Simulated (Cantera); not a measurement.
A closed system holds: 1 mol Si₃N₄, 2.4 mol CO₂, a varied amount of H₂, equilibrated at 160 Pa.

Method: chemical equilibrium by Gibbs-energy minimisation in Cantera with the NASA 1993 tables (ideal gas, pure condensed phases). Candidate condensed phases: C, C₆H₆, C₇H₈, C₈H₁₈, H₂O, Si, SiC, SiO₂, Si₂N₂O, Si₃N₄; 151 gas species. Mutual solubility and eutectic melting of coexisting phases are not modelled. The tables hold silica as quartz up to 1696 K and as liquid above; real silica turns to tridymite and cristobalite and melts near 1996 K. Equilibrium is a limit: real reactors are often held back by kinetics, nucleation or transport.

**Question.** What condenses at these points (T in K, n(H₂) in mol): (1773, 400); (1473, 100); (1473, 53); (1323, 74); (1473, 290); (1923, 100); (1023, 290); (1923, 53)?

**Answer.** 
```json
[
 {"T (K)": "1773", "n(H₂) in mol": "400", "condensed phases": "SiC", "Si condensed (%)": "6.6"},
 {"T (K)": "1473", "n(H₂) in mol": "100", "condensed phases": "Si₂N₂O", "Si condensed (%)": "40.1"},
 {"T (K)": "1473", "n(H₂) in mol": "53", "condensed phases": "SiO₂ + Si₂N₂O", "Si condensed (%)": "60.1"},
 {"T (K)": "1323", "n(H₂) in mol": "74", "condensed phases": "SiO₂ + Si₂N₂O", "Si condensed (%)": "99.4"},
 {"T (K)": "1473", "n(H₂) in mol": "290", "condensed phases": "SiC + Si₂N₂O", "Si condensed (%)": "34.9"},
 {"T (K)": "1923", "n(H₂) in mol": "100", "condensed phases": "gas only", "Si condensed (%)": "0.0"},
 {"T (K)": "1023", "n(H₂) in mol": "290", "condensed phases": "C + SiO₂ + Si₂N₂O", "Si condensed (%)": "100.0"},
 {"T (K)": "1923", "n(H₂) in mol": "53", "condensed phases": "SiC", "Si condensed (%)": "4.0"}
]
```
